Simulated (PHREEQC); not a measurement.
Predominance of Mn at 25 °C: total Mn 8e-05 mol/kgw, in an inert sodium salt; pH is set by adding NaOH or an inert acid, and the ionic strength runs from 0.10 to 0.63 mol/kgw over the map. No CO2 enters from the air. The second axis is log10 of total C(4) in mol/kgw; Mn is present as Mn(2), closed to oxygen. Only these solids could form: Rhodochrosite, Pyrochroite.  Each point names the form that holds most of the Mn.

Model: ion-association model, wateq4f.dat, run in PHREEQC.

```
log total C(4) | pH from 4 to 13 in steps of 0.56
    -1 | aaaabbbbbbbbbbbcc
 -1.42 | aaaabbbbbbbbbbbcc
 -1.83 | aaaaabbbbbbbbbccc
 -2.25 | aaaaabbbbbbbbbccc
 -2.67 | aaaaaabbbbbbbbccc
 -3.08 | aaaaaabbbbbbbcccc
  -3.5 | aaaaaaabbbbbbcccc
 -3.92 | aaaaaaaabbbbbcccc
 -4.33 | aaaaaaaaaabbccccc
 -4.75 | aaaaaaaaaaacccccc
 -5.17 | aaaaaaaaaaacccccc
 -5.58 | aaaaaaaaaaacccccc
    -6 | aaaaaaaaaaacccccc
```

Key: a = Mn+2, b = Rhodochrosite (solid), c = Pyrochroite (solid).

Phases and species missing from the database can't appear, and slow reactions may keep a real system off this map.
